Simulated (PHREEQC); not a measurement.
Part of a PHREEQC output (ion-association model, phreeqc.dat) (species under 1e-09 mol/kgw left out):

```
Initial solution 1.

-----------------------------Solution composition------------------------------

	Elements           Molality       Moles

	Cl                2.300e-03   2.300e-03
	F                 3.900e-01   3.900e-01
	N(-3)             1.300e-01   1.300e-01
	S(6)              8.700e-02   8.700e-02

----------------------------Description of solution----------------------------

                                       pH  =   1.525      Charge balance
                                       pe  =   4.000
    Specific Conductance (µS/cm,  20°C)  = 20348
                        Density (g/cm³)  =   1.00747
                               Volume (L)  =   1.01108
                        Activity of water  =   0.990
                 Ionic strength (mol/kgw)  =   1.881e-01
                       Mass of water (kg)  =   1.000e+00
                 Total alkalinity (eq/kg)  =  -4.363e-01
                       Temperature (°C)  =  20.00
                  Electrical balance (eq)  =  -4.881e-10
 Percent error, 100*(Cat-|An|)/(Cat+|An|)  =  -0.00
                               Iterations  =   8
                                  Total H  = 1.119687e+02
                                  Total O  = 5.585422e+01

----------------------------Distribution of species----------------------------

                                               Log       Log       Log    mole V
   Species          Molality    Activity  Molality  Activity     Gamma  cm³/mol

   H+              3.726e-02   2.985e-02    -1.429    -1.525    -0.096      0.00
   H2O             5.551e+01   9.895e-01     1.744    -0.005     0.000     18.05
Cl            2.300e-03
   Cl-             2.300e-03   1.660e-03    -2.638    -2.780    -0.141     18.27
F             3.900e-01
   HF              3.463e-01   3.617e-01    -0.461    -0.442     0.019     12.26
   HF2-            1.565e-02   1.175e-02    -1.805    -1.930    -0.124     22.17
   F-              1.237e-02   8.831e-03    -1.908    -2.054    -0.146     -1.02
N(-3)         1.300e-01
   NH4+            1.154e-01   7.953e-02    -0.938    -1.099    -0.162     18.07
   NH4SO4-         1.456e-02   1.093e-02    -1.837    -1.961    -0.124     36.95
   NH3             1.015e-09   1.060e-09    -8.994    -8.975     0.019     24.19
S(6)          8.700e-02
   HSO4-           3.707e-02   2.783e-02    -1.431    -1.555    -0.124     40.26
   SO4-2           3.537e-02   1.067e-02    -1.451    -1.972    -0.520     15.25
   NH4SO4-         1.456e-02   1.093e-02    -1.837    -1.961    -0.124     36.95

------------------------------Saturation indices-------------------------------

  Phase               SI** log IAP   log K(293 K,   1 atm)

  H2(g)           -11.09    -14.18   -3.09  H2
  H2O(g)           -1.64     -0.00    1.63  H2O
  NH3(g)          -10.88     -8.97    1.90  NH3
  O2(g)           -62.82    -65.67   -2.85  O2

**For a gas, SI = log10(fugacity). Fugacity = pressure * phi / 1 atm.
  For ideal gases, phi = 1.
```

Question: What share of the F does its main species hold, and what mean charge does dissolved F carry?

Answer: HF holds 89 % of the F; over all its species the charge per F is -0.07.

Precipitation was switched off in this run. Complexes and solids missing from the database can't appear. Rows of some solids may be left out of the saturation table. The pe isn't typed and stays at its default of 4, so the indices of metals, sulfur and redox gases mean little. The printed conductance leaves out ions that have no diffusion coefficient in the database.
